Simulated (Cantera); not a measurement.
**Thermodynamics of fluorocarbon and chlorocarbon gases, feed CCl4 + HCl**

Feed: 1 mol CCl4, 1.9 mol HCl, held at 150 Pa.

Cantera equilibrium calculation (NASA polynomials, part measured and part estimated; ideal gas, pure solids and liquids). Candidate condensed phases: C, C6H6, C7H8, C8H18; 91 gas species. The numbers say what is thermodynamically allowed, not how fast it happens.

```csv
T (K),log p Cl,log p HCl,log p H,log p Cl2,log p H2,log p C2H2 (acetylene),log p C2HCl,log p C3,n C(graphite)
1900,-3.00,-3.32,-6.64,-5.38,-7.09,-10.50,-9.23,-11.68,1.000
1925,-2.99,-3.32,-6.48,-5.47,-6.93,-10.27,-9.12,-11.39,1.000
1950,-2.99,-3.32,-6.33,-5.55,-6.78,-10.04,-9.02,-11.11,1.000
1975,-2.99,-3.32,-6.18,-5.64,-6.63,-9.81,-8.91,-10.83,1.000
2000,-2.99,-3.32,-6.03,-5.72,-6.48,-9.60,-8.81,-10.56,1.000
2025,-2.99,-3.32,-5.89,-5.80,-6.34,-9.38,-8.72,-10.29,1.000
2050,-2.99,-3.32,-5.75,-5.88,-6.20,-9.18,-8.62,-10.04,1.000
2075,-2.99,-3.32,-5.61,-5.96,-6.07,-8.98,-8.53,-9.78,1.000
2100,-2.99,-3.32,-5.48,-6.04,-5.94,-8.78,-8.44,-9.54,1.000
2125,-2.99,-3.32,-5.35,-6.11,-5.81,-8.59,-8.35,-9.30,1.000
2150,-2.99,-3.33,-5.22,-6.18,-5.69,-8.41,-8.27,-9.07,1.000
2175,-2.99,-3.33,-5.10,-6.25,-5.58,-8.23,-8.19,-8.84,1.000
2200,-2.99,-3.34,-4.98,-6.32,-5.47,-8.06,-8.11,-8.62,1.000
```
log p: log10 of the partial pressure in bar; n: condensed amount in mol.

From 1900 K to 2200 K the condensed part is C(graphite). The main C-bearing gas is C2Cl2 at 1900 K and C2H2 (acetylene) at 2200 K.
